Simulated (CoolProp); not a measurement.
A single-stage vapour-compression cycle with the fluid: evaporating at 266.15 K (dew point), condensing at 289.15 K (bubble point), superheat 10 K, subcooling 5 K, compressor efficiency 0.8, no pressure losses. The same conditions are run with several fluids, on thermodynamics alone (safety and materials aside).

Computed with CoolProp (reference Helmholtz-energy equation of state of each fluid (R1234yf: Lemmon 2022; nitrous oxide: Lemmon 2006; R404A: Lemmon 2003; R22: Kamei 1995; R1224YDZ: Akasaka 2023; R113: Marx 1992)). Blends and air are pseudo-pure fits.

Problem. Rank R1234yf, nitrous oxide, R404A, R22, R1224YDZ, R113 by cooling COP, highest first.

Solution. R113 (8.91), R1224YDZ (8.84), R1234yf (8.63), R22 (8.49), R404A (8.20), nitrous oxide (7.21)

```csv
fluid,pressure ratio,discharge temperature (K),refrigerating effect (kJ/kg),volumetric capacity (kJ/m³)
R1234yf,2.13,301.2,153,2030
nitrous oxide,1.77,322.4,224,14200
R404A,2.06,305.6,156,3570
R22,2.06,317.2,196,3160
R1224YDZ,2.64,303.4,167,443
R113,2.93,303.2,151,131
```
